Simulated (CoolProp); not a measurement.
Acetone at 364.71 K and 0.822 MPa is throttled through a valve to 0.153 MPa with no heat exchange. Each further row changes one setting.

Model: reference Helmholtz-energy equation of state, Lemmon 2006, in CoolProp. It is a short technical equation, of lower accuracy than the large ones.

```json
[
 {"case": "as stated", "temperature change (K)": "-22.9", "final phase": "two-phase, vapour fraction 0.109", "final density (kg/m³)": "29.6"},
 {"case": "outlet pressure 0.0459 MPa", "temperature change (K)": "-56.9", "final phase": "two-phase, vapour fraction 0.245", "final density (kg/m³)": "4.37"},
 {"case": "outlet pressure 0.199 MPa", "temperature change (K)": "-14.3", "final phase": "two-phase, vapour fraction 0.070", "final density (kg/m³)": "56.8"}
]
```
